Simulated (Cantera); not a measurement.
Input: 1 mol Al₂O₃, a varied amount of H₂, 1.9 mol H₂O, held at 0.210 Torr.

Method: chemical equilibrium by Gibbs-energy minimisation in Cantera with the NASA 1993 tables (ideal gas, pure condensed phases). Candidate condensed phases: Al, Al₂O₃, H₂O; 19 gas species. Rates play no part.

What condenses at these points (T in K, n(H₂) in mol): (1573, 2200); (2173, 1300); (823, 1000); (1423, 87); (2023, 87)?


```
T (K)  n(H₂) in mol  condensed phases  Al condensed (%)
-----  ------------  ----------------  ----------------
1573           2200             Al₂O₃             100.0
2173           1300          gas only               0.0
823            1000             Al₂O₃             100.0
1423             87             Al₂O₃             100.0
2023             87             Al₂O₃              99.5
```
